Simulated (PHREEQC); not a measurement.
0.42 mol of Quartz (SiO2) reacts with 1 kg of water at 80 °C by the database's rate law, with 0.36 m² per mol, salt factor 1. O2 is buffered at 0.21 atm. CO2 is held at log p = -3.4 (atm). Nothing may precipitate in this run.

Base run: PHREEQC, ion-association model, phreeqc.dat. Each further column changes one thing. The table gives dissolved Si (mol/kgw).

```tsv
time (s)	base	surface area ten times larger	temperature from 80 to 95 °C
10000	8.77e-9	8.76e-8	3.06e-8
15800	1.38e-8	1.38e-7	4.83e-8
25100	2.20e-8	2.20e-7	7.67e-8
63100	5.53e-8	5.53e-7	1.93e-7
100000	8.76e-8	8.76e-7	3.05e-7
158000	1.38e-7	1.38e-6	4.83e-7
398000	3.49e-7	3.48e-6	1.21e-6
631000	5.53e-7	5.50e-6	1.93e-6
1000000	8.76e-7	8.69e-6	3.05e-6
1580000	1.38e-6	1.37e-5	4.81e-6
2510000	2.20e-6	2.15e-5	7.63e-6
6310000	5.50e-6	5.24e-5	1.90e-5
1.00e7	8.69e-6	8.05e-5	2.99e-5
```

Away from 25 °C the constants follow the database's enthalpies or fits; those with neither stay at their 25 °C values.
